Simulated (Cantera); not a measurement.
Input: 1 mol Ti(NMe2)4, 3.4 mol H2O, 6 mol H2, at 1352 °C and 10.0 mbar.

Method: chemical equilibrium by Gibbs-energy minimisation in Cantera with the NASA 1993 tables (ideal gas, pure condensed phases). Candidate condensed phases: C, C6H6, C7H8, C8H18, H2O, Ti, TiC, TiN, TiO, TiO2, Ti2O3, Ti3O5, Ti4O7; 139 gas species. The feed counts by its element totals alone. TiC: taken at fixed stoichiometry. Rates play no part.

Base state: H2 0.798, CO 0.127, N2 0.0743, H 0.000630, HCN 0.000580, C2H2 (acetylene) 2.84e-5, HNC 1.42e-5 (mole fractions); condensed: C(graphite) + TiC(s).

Question: What changes in the equilibrium state with this change: H2O from 3.4 to 0.31 mol?

Answer: 
```
species             before     after
----------------  --------  --------
H2                   0.798     0.887
N2                  0.0743    0.0966
CO                   0.127    0.0150
CH4                9.35e-6   1.16e-5
HCN               0.000580  0.000698
HNC                1.42e-5   1.71e-5
C2H2 (acetylene)   2.84e-5   3.15e-5
C(graphite), mol      3.58      6.67
TiC(s), mol           1.00      1.00
```
